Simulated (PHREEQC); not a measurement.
Predominance of Pb at 40 °C: total Pb 0.003 mol/kgw, in an inert sodium salt; pH is set by adding NaOH or an inert acid, and the ionic strength runs from 0.024 to 0.36 mol/kgw over the map. No CO2 enters from the air. The second axis is log10 of total F in mol/kgw; Pb is present as Pb, under 0.21 atm of O2. Only these solids could form: PbF2, Litharge.  Each point names the form that holds most of the Pb.

All values are PHREEQC results (ion-association model, wateq4f.dat), not measurements.

```
log total F | pH from 2 to 12 in steps of 0.62
    -1 | ACCCCCCCCCCBBBBBB
 -1.42 | AACCCCCCCCDBBBBBB
 -1.83 | AAAACCCCCDDBBBBBB
 -2.25 | AAAAAAAAADDBBBBBB
 -2.67 | AAAAAAAAADDBBBBBB
 -3.08 | AAAAAAAAADDBBBBBB
  -3.5 | AAAAAAAAADDBBBBBB
 -3.92 | AAAAAAAAADDBBBBBB
 -4.33 | AAAAAAAAADDBBBBBB
 -4.75 | AAAAAAAAADDBBBBBB
 -5.17 | AAAAAAAAADDBBBBBB
 -5.58 | AAAAAAAAADDBBBBBB
    -6 | AAAAAAAAADDBBBBBB
```

Key: A = Pb+2, B = Litharge (solid), C = PbF2 (solid), D = Pb3(OH)4+2.

Phases and species missing from the database can't appear, and slow reactions may keep a real system off this map. Away from 25 °C the constants follow the database's enthalpies or fits; those with neither stay at their 25 °C values.
